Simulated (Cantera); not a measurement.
Mixture: CH3OH : O2 : N2 : CO2 = 1 : 1.7 : 6.41 : 0.3 (molar parts), equivalence ratio 0.88, at 1.60 bar, adiabatic and at constant pressure. Ignition delay is the time to a rise of 400 K.

Detailed kinetics in Cantera: GRI-Mech 3.0 (53 species, 325 reactions). GRI-Mech 3.0 was tuned for natural gas; its chemistry of methanol as a main component is partial and can be far from experiment.

At T0 = 1325 K, what is the delay, and which 8 reactions control it most (d ln τ / d ln k, from doubling and halving each rate constant)?

The delay is 1.05 ms.
```tsv
reaction	d ln τ / d ln k	faster rate
2 OH (+M) <=> H2O2 (+M)	-0.28	shortens it
CH2O + HO2 <=> H2O2 + HCO	-0.24	shortens it
CH3 + OH (+M) <=> CH3OH (+M)	-0.19	shortens it
CH2(S) + H2O (+M) <=> CH3OH (+M)	-0.15	shortens it
H + O2 <=> O + OH	-0.12	shortens it
CH3OH + H <=> CH2OH + H2	0.09	lengthens it
CH3OH + OH <=> CH3O + H2O	-0.09	shortens it
2 HO2 <=> H2O2 + O2	-0.05	shortens it
```
